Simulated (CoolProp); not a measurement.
A single-stage vapour-compression cycle with the fluid: evaporating at 307.15 K (dew point), condensing at 353.15 K (bubble point), superheat 0 K, subcooling 0 K, compressor efficiency 0.8, no pressure losses. The same conditions are run with several fluids, on thermodynamics alone (safety and materials aside).

The numbers come from the reference Helmholtz-energy equation of state of each fluid (R227EA: Lemmon 2016; ethanol: Schroeder 2014; propyne: Polt 1992; isohexane: Lemmon 2006; CF3OCH3 (HFE-143m): Akasaka 2012; cyclopentane: Gedanitz 2015) in CoolProp. The equations of Platzer and Polt are older, rougher fits.

```tsv
fluid	cooling COP	pressure ratio	discharge temperature (K)	refrigerating effect (kJ/kg)	volumetric capacity (kJ/m³)
R227EA	2.83	3.13	353.1	45.3	2150
ethanol	4.78	8.27	410.7	785	186
propyne	4.17	2.99	371.8	326	4420
isohexane	4.24	4.52	353.2	231	324
CF3OCH3 (HFE-143m)	3.42	2.99	358.2	93.5	3320
cyclopentane	4.59	4.23	360.7	309	519
```

The compression ends wet for: R227EA; isohexane.
